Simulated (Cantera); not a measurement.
Reactions in the system C-Fe-O

Standard-state values (1 bar) from the NASA 1993 polynomials, evaluated with Cantera. Values are per mole of reaction as written; species without (g) are pure solids or liquids, kept so even where they would boil at 1 bar. FeO: taken at fixed stoichiometry.

Fe + 5 C + 5 O(g) → Fe(CO)5(g)

```tsv
T (K)	ΔH° (kJ)	ΔS° (J/K)	ΔG° (kJ)	log10 K	condensed phases
1525	-1995.7	-446.5	-1314.7	45.03	Fe(γ), C(graphite)
1550	-1996.0	-446.8	-1303.5	43.93	Fe(γ), C(graphite)
1575	-1996.5	-447.0	-1292.4	42.86	Fe(γ), C(graphite)
1600	-1996.9	-447.3	-1281.2	41.83	Fe(γ), C(graphite)
1625	-1997.3	-447.5	-1270.0	40.82	Fe(γ), C(graphite)
1650	-1997.7	-447.8	-1258.8	39.85	Fe(γ), C(graphite)
1675	-1999.0	-448.6	-1247.6	38.91	Fe(δ), C(graphite)
1700	-1999.5	-448.9	-1236.4	37.99	Fe(δ), C(graphite)
1725	-2000.0	-449.2	-1225.2	37.10	Fe(δ), C(graphite)
1750	-2000.5	-449.5	-1213.9	36.23	Fe(δ), C(graphite)
1775	-2001.0	-449.8	-1202.7	35.39	Fe(δ), C(graphite)
```

2 FeO + 10 CO(g) → 2 Fe(CO)5(g) + O2(g)

```
T (K)  ΔH° (kJ)  ΔS° (J/K)  ΔG° (kJ)  log10 K  condensed phases
-----  --------  ---------  --------  -------  ----------------
1525      242.2     -961.7    1708.8   -58.53            FeO(s)
1550      243.4     -960.9    1732.8   -58.39            FeO(s)
1575      244.5     -960.2    1756.8   -58.26            FeO(s)
1600      245.7     -959.4    1780.8   -58.14            FeO(s)
1625      246.9     -958.7    1804.8   -58.01            FeO(s)
1650      248.0     -958.0    1828.7   -57.89            FeO(s)
1675      200.9     -986.6    1853.4   -57.80            FeO(l)
1700      201.8     -986.0    1878.1   -57.70            FeO(l)
1725      202.8     -985.4    1902.7   -57.61            FeO(l)
1750      203.8     -984.9    1927.3   -57.53            FeO(l)
1775      204.8     -984.3    1952.0   -57.44            FeO(l)
```

Fe(CO)5(g) + 5 FeO → 5 CO2(g) + 6 Fe

```json
[
 {"T (K)": "1525", "ΔH° (kJ)": "88.2", "ΔS° (J/K)": "427.9", "ΔG° (kJ)": "-564.2", "log10 K": "19.33", "condensed phases": "FeO(s), Fe(γ)"},
 {"T (K)": "1550", "ΔH° (kJ)": "87.0", "ΔS° (J/K)": "427.0", "ΔG° (kJ)": "-574.9", "log10 K": "19.37", "condensed phases": "FeO(s), Fe(γ)"},
 {"T (K)": "1575", "ΔH° (kJ)": "85.7", "ΔS° (J/K)": "426.2", "ΔG° (kJ)": "-585.6", "log10 K": "19.42", "condensed phases": "FeO(s), Fe(γ)"},
 {"T (K)": "1600", "ΔH° (kJ)": "84.5", "ΔS° (J/K)": "425.5", "ΔG° (kJ)": "-596.2", "log10 K": "19.46", "condensed phases": "FeO(s), Fe(γ)"},
 {"T (K)": "1625", "ΔH° (kJ)": "83.3", "ΔS° (J/K)": "424.7", "ΔG° (kJ)": "-606.9", "log10 K": "19.51", "condensed phases": "FeO(s), Fe(γ)"},
 {"T (K)": "1650", "ΔH° (kJ)": "82.1", "ΔS° (J/K)": "424.0", "ΔG° (kJ)": "-617.5", "log10 K": "19.55", "condensed phases": "FeO(s), Fe(γ)"},
 {"T (K)": "1675", "ΔH° (kJ)": "-34.6", "ΔS° (J/K)": "353.3", "ΔG° (kJ)": "-626.3", "log10 K": "19.53", "condensed phases": "FeO(l), Fe(δ)"},
 {"T (K)": "1700", "ΔH° (kJ)": "-35.7", "ΔS° (J/K)": "352.6", "ΔG° (kJ)": "-635.1", "log10 K": "19.51", "condensed phases": "FeO(l), Fe(δ)"},
 {"T (K)": "1725", "ΔH° (kJ)": "-36.8", "ΔS° (J/K)": "352.0", "ΔG° (kJ)": "-643.9", "log10 K": "19.50", "condensed phases": "FeO(l), Fe(δ)"},
 {"T (K)": "1750", "ΔH° (kJ)": "-37.8", "ΔS° (J/K)": "351.4", "ΔG° (kJ)": "-652.7", "log10 K": "19.48", "condensed phases": "FeO(l), Fe(δ)"},
 {"T (K)": "1775", "ΔH° (kJ)": "-38.8", "ΔS° (J/K)": "350.8", "ΔG° (kJ)": "-661.5", "log10 K": "19.47", "condensed phases": "FeO(l), Fe(δ)"}
]
```

O3(g) + 2 Fe → Fe2O3

```
T (K)  ΔH° (kJ)  ΔS° (J/K)  ΔG° (kJ)  log10 K  condensed phases
-----  --------  ---------  --------  -------  ----------------
1525     -949.7     -178.2    -678.0    23.22   Fe(γ), Fe2O3(s)
1550     -949.4     -178.0    -673.5    22.70   Fe(γ), Fe2O3(s)
1575     -949.2     -177.9    -669.1    22.19   Fe(γ), Fe2O3(s)
1600     -949.0     -177.7    -664.6    21.70   Fe(γ), Fe2O3(s)
1625     -948.8     -177.6    -660.2    21.22   Fe(γ), Fe2O3(s)
1650     -948.6     -177.5    -655.7    20.76   Fe(γ), Fe2O3(s)
1675     -950.2     -178.5    -651.3    20.31   Fe(δ), Fe2O3(s)
1700     -950.3     -178.5    -646.8    19.87   Fe(δ), Fe2O3(s)
1725     -950.3     -178.5    -642.4    19.45   Fe(δ), Fe2O3(s)
1750     -950.3     -178.5    -637.9    19.04   Fe(δ), Fe2O3(s)
1775     -950.4     -178.6    -633.4    18.64   Fe(δ), Fe2O3(s)
```
